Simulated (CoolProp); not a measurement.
A single-stage vapour-compression cycle with the fluid: evaporating at 305.15 K (dew point), condensing at 348.15 K (bubble point), superheat 0 K, subcooling 5 K, compressor efficiency 0.65, no pressure losses. The same conditions are run with several fluids, on thermodynamics alone (safety and materials aside).

Computed with CoolProp (reference Helmholtz-energy equation of state of each fluid (methanol: de Reuck 1993; neopentane: Lemmon 2006; R365MFC: Lemmon 2016; isobutane: Bücker 2006; R407C: Lemmon 2003; R1234ze(Z): Akasaka 2019)). Blends and air are pseudo-pure fits.

| fluid | cooling COP | pressure ratio | discharge temperature (K) | refrigerating effect (kJ/kg) | volumetric capacity (kJ/m³) |
|---|---|---|---|---|---|
| methanol | 4.19 | (withheld) | 455.1 | (withheld) | 332 |
| neopentane | 3.70 | 3.09 | 348.2 | 203 | 1330 |
| R365MFC | (withheld) | (withheld) | 348.1 | 138 | 623 |
| isobutane | 3.65 | 2.83 | 350.8 | 221 | (withheld) |
| R407C | 2.79 | 3.04 | 372.9 | 109 | 5860 |
| R1234ze(Z) | (withheld) | 3.39 | 358.8 | 150 | 1660 |

Question: Fill in the missing entries.

Answer: 
- methanol, pressure ratio: 6.24
- methanol, refrigerating effect (kJ/kg): 1050
- R365MFC, cooling COP: 3.86
- R365MFC, pressure ratio: 4.10
- isobutane, volumetric capacity (kJ/m³): 2450
- R1234ze(Z), cooling COP: 3.90

The compression ends wet for: neopentane; R365MFC.
